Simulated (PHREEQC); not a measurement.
## Leach liquor (model solution)

Solution (25 °C): 1.5 mmol/kgw HCl, 0.1 mmol/kgw Li2SO4 and 2.1 mmol/kgw Fe2(SO4)3. Closed to the air; pH follows from the charge balance.

The numbers come from PHREEQC with the ion-association model, phreeqc.dat.

### Question
Give the saturation index SI = log(IAP/K) of Fe(OH)3(a) (Fe(OH)3), Hematite (Fe2O3), Goethite (FeOOH), before anything precipitates. Which could form?

### Answer
Fe(OH)3(a) -0.59; Hematite +12.61; Goethite +5.30. Supersaturated: Hematite, Goethite. (pH 2.73.)

A positive SI says that a solid can form, not how fast.
